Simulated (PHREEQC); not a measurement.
Make-up at 25 °C: 0.011 mol NH4HF2, 0.0031 mol (NH4)2SiF6 and 0.053 mol H3PO4 per kg of water. Closed to the air; pH follows from the charge balance.

Model: ion-association model, wateq4f.dat, run in PHREEQC.

Question: Give the saturation index SI = log(IAP/K) of SiO2(a) (SiO2), Chalcedony (SiO2), Quartz (SiO2), before anything precipitates. Which could form?

Answer: SiO2(a) -4.76; Chalcedony -3.92; Quartz -3.49. All of them are undersaturated. (pH 1.96.)

H3PO4, which wateq4f.dat lacks, is added to it with the constant of phreeqc.dat. SiF6-2 is the database's only silicon fluoride.
